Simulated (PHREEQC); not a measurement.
A solution holds 160 mmol/kgw NaH2PO4, 110 mmol/kgw H2SO4 and 2 mmol/kgw H3AsO4, at 25 °C. It is in equilibrium with CO2 at log p = -3.4 (atm). Otherwise closed; pH follows from the charge balance.

Model: ion-association model, wateq4f.dat, run in PHREEQC.

This is a speciation only: nothing precipitates in the calculation.

Task: What pH does the model give?

Result: pH 1.48.

Task: In which forms is S present?

Result: HSO4- 50 %, SO4-2 41 %, NaSO4- 8.5 % of the S.

H3PO4, which wateq4f.dat lacks, is added to it with the constant of phreeqc.dat.
